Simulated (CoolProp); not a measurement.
The fluid at 320.36 K and 0.14 MPa expands adiabatically to 0.0915 MPa with isentropic efficiency 0.9. The same conditions are run with several fluids, on thermodynamics alone (safety and materials aside).

Computed with CoolProp (reference Helmholtz-energy equation of state of each fluid (sulfur dioxide: Gao 2016; nitrous oxide: Lemmon 2006; oxygen: Schmidt 1985; CH3F (R41): Lemmon 2006; 1-butene: Lemmon 2005)).

Q: Rank sulfur dioxide, nitrous oxide, oxygen, CH3F (R41), 1-butene by work (kJ/kg), highest first.

A: oxygen (30.0), CH3F (R41) (28.4), nitrous oxide (22.0), 1-butene (17.3), sulfur dioxide (15.0)

```
fluid           final temperature (K)  final density (kg/m³)
--------------  ---------------------  ---------------------
sulfur dioxide                  295.8                   2.42
nitrous oxide                   295.2                   1.65
oxygen                          287.7                   1.23
CH3F (R41)                      294.5                   1.28
1-butene                        308.5                   2.05
```

Above 300 K oxygen's equation is extrapolated.
